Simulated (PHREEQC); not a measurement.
Part of a PHREEQC output (ion-association model, wateq4f.dat) (species under 1e-09 mol/kgw left out):

```
Initial solution 1.

-----------------------------Solution composition------------------------------

	Elements           Molality       Moles

	P                 3.000e-03   3.000e-03
	S(6)              2.700e-03   2.700e-03
	Zn                2.700e-03   2.700e-03

----------------------------Description of solution----------------------------

                                       pH  =   2.714      Charge balance
                                       pe  =   4.000
                        Activity of water  =   1.000
                 Ionic strength (mol/kgw)  =   1.081e-02
                       Mass of water (kg)  =   1.000e+00
                 Total alkalinity (eq/kg)  =  -3.000e-03
                       Temperature (°C)  =  25.00
                  Electrical balance (eq)  =  -1.802e-13
 Percent error, 100*(Cat-|An|)/(Cat+|An|)  =  -0.00
                               Iterations  =   8
                                  Total H  = 1.110214e+02
                                  Total O  = 5.552902e+01

----------------------------Distribution of species----------------------------

                                               Log       Log       Log    mole V
   Species          Molality    Activity  Molality  Activity     Gamma  cm³/mol

   H+              2.119e-03   1.930e-03    -2.674    -2.714    -0.041      0.00
   H2O             5.551e+01   9.998e-01     1.744    -0.000     0.000     18.07
P             3.000e-03
   H2PO4-          2.389e-03   2.155e-03    -2.622    -2.667    -0.045     (0)
   H3PO4           6.109e-04   6.125e-04    -3.214    -3.213     0.001     (0)
   HPO4-2          1.052e-07   6.931e-08    -6.978    -7.159    -0.181     (0)
S(6)          2.700e-03
   SO4-2           1.964e-03   1.293e-03    -2.707    -2.888    -0.182     (0)
   ZnSO4           4.517e-04   4.528e-04    -3.345    -3.344     0.001     (0)
   HSO4-           2.697e-04   2.426e-04    -3.569    -3.615    -0.046     (0)
   Zn(SO4)2-2      7.294e-06   4.758e-06    -5.137    -5.323    -0.186     (0)
Zn            2.700e-03
   Zn+2            2.241e-03   1.494e-03    -2.650    -2.826    -0.176     (0)
   ZnSO4           4.517e-04   4.528e-04    -3.345    -3.344     0.001     (0)
   Zn(SO4)2-2      7.294e-06   4.758e-06    -5.137    -5.323    -0.186     (0)

------------------------------Saturation indices-------------------------------

  Phase               SI** log IAP   log K(298 K,   1 atm)

  Bianchite        -3.95     -5.71   -1.76  ZnSO4:6H2O
  Goslarite        -3.75     -5.71   -1.96  ZnSO4:7H2O
  H2(g)           -13.43    -16.58   -3.15  H2
  H2O(g)           -1.51     -0.00    1.51  H2O
  O2(g)           -56.33    -59.22   -2.89  O2
  Zincite(c)       -8.54      2.60   11.14  ZnO
  Zincosite        -8.72     -5.71    3.01  ZnSO4
  Zn(OH)2-a        -9.85      2.60   12.45  Zn(OH)2
  Zn(OH)2-b        -9.15      2.60   11.75  Zn(OH)2
  Zn(OH)2-c        -9.60      2.60   12.20  Zn(OH)2
  Zn(OH)2-e        -8.90      2.60   11.50  Zn(OH)2
  Zn(OH)2-g        -9.11      2.60   11.71  Zn(OH)2
  Zn2(OH)2SO4     -10.61     -3.11    7.50  Zn2(OH)2SO4
  Zn3(PO4)2:4w    -10.02    -42.06  -32.04  Zn3(PO4)2:4H2O
  Zn3O(SO4)2      -27.85     -8.83   19.02  ZnO:2ZnSO4
  Zn4(OH)6SO4     -26.31      2.09   28.40  Zn4(OH)6SO4
  ZnMetal         -36.58    -10.83   25.76  Zn
  ZnO(a)           -8.71      2.60   11.31  ZnO
  ZnSO4:H2O        -5.14     -5.71   -0.57  ZnSO4:H2O

**For a gas, SI = log10(fugacity). Fugacity = pressure * phi / 1 atm.
  For ideal gases, phi = 1.
```

Question: What share of the Zn does its main species hold, and what mean charge does dissolved Zn carry?

Answer: Zn+2 holds 83 % of the Zn; over all its species the charge per Zn is 1.65.

No solid was allowed to form. H3PO4, which wateq4f.dat lacks, is added to it with the constant of phreeqc.dat. The database has no phosphate complexes of Zn. Rows of some solids may be left out of the saturation table. The pe isn't typed and stays at its default of 4, so the indices of metals, sulfur and redox gases mean little.
